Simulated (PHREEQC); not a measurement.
Part of a PHREEQC output (ion-association model, wateq4f.dat) (species under 1e-09 mol/kgw left out):

```
Initial solution 1.

-----------------------------Solution composition------------------------------

	Elements           Molality       Moles

	B                 5.100e-02   5.100e-02
	Cl                4.600e-02   4.600e-02
	F                 1.300e-03   1.300e-03
	Na                4.730e-02   4.730e-02

----------------------------Description of solution----------------------------

                                       pH  =   5.585      Charge balance
                                       pe  =   4.000
                        Activity of water  =   0.998
                 Ionic strength (mol/kgw)  =   4.728e-02
                       Mass of water (kg)  =   1.000e+00
                 Total alkalinity (eq/kg)  =   1.277e-15
                       Temperature (°C)  =  25.00
                  Electrical balance (eq)  =  -1.848e-14
 Percent error, 100*(Cat-|An|)/(Cat+|An|)  =  -0.00
                               Iterations  =   6
                                  Total H  = 1.111654e+02
                                  Total O  = 5.565921e+01

----------------------------Distribution of species----------------------------

                                               Log       Log       Log    mole V
   Species          Molality    Activity  Molality  Activity     Gamma  cm³/mol

   H+              3.036e-06   2.599e-06    -5.518    -5.585    -0.068      0.00
   OH-             4.713e-09   3.842e-09    -8.327    -8.415    -0.089     (0)
   H2O             5.551e+01   9.975e-01     1.744    -0.001     0.000     18.07
B             5.100e-02
   H3BO3           5.095e-02   5.151e-02    -1.293    -1.288     0.005     (0)
   BF(OH)3-        2.561e-05   2.062e-05    -4.592    -4.686    -0.094     (0)
   H2BO3-          1.416e-05   1.140e-05    -4.849    -4.943    -0.094     (0)
   BF2(OH)2-       7.192e-06   5.791e-06    -5.143    -5.237    -0.094     (0)
   BF3OH-          2.067e-08   1.664e-08    -7.685    -7.779    -0.094     (0)
Cl            4.600e-02
   Cl-             4.600e-02   3.756e-02    -1.337    -1.425    -0.088     (0)
F             1.300e-03
   F-              1.234e-03   1.006e-03    -2.909    -2.998    -0.089     (0)
   BF(OH)3-        2.561e-05   2.062e-05    -4.592    -4.686    -0.094     (0)
   NaF             2.237e-05   2.262e-05    -4.650    -4.646     0.005     (0)
   BF2(OH)2-       7.192e-06   5.791e-06    -5.143    -5.237    -0.094     (0)
   HF              3.878e-06   3.920e-06    -5.411    -5.407     0.005     (0)
   BF3OH-          2.067e-08   1.664e-08    -7.685    -7.779    -0.094     (0)
   HF2-            1.856e-08   1.513e-08    -7.731    -7.820    -0.089     (0)
Na            4.730e-02
   Na+             4.728e-02   3.908e-02    -1.325    -1.408    -0.083     (0)
   NaF             2.237e-05   2.262e-05    -4.650    -4.646     0.005     (0)

------------------------------Saturation indices-------------------------------

  Phase               SI** log IAP   log K(298 K,   1 atm)

  H2(g)           -19.17    -22.32   -3.15  H2
  H2O(g)           -1.51     -0.00    1.51  H2O
  Halite           -4.42     -2.83    1.58  NaCl
  O2(g)           -44.85    -47.74   -2.89  O2

**For a gas, SI = log10(fugacity). Fugacity = pressure * phi / 1 atm.
  For ideal gases, phi = 1.
```

### Question
What share of the F does its main species hold, and what mean charge does dissolved F carry?

### Answer
F- holds 95 % of the F; over all its species the charge per F is -0.97.

Precipitation was switched off in this run. Complexes and solids missing from the database can't appear. Real BF4- forms and hydrolyses slowly; the run takes it at equilibrium. Rows of some solids may be left out of the saturation table. The pe isn't typed and stays at its default of 4, so the indices of metals, sulfur and redox gases mean little.
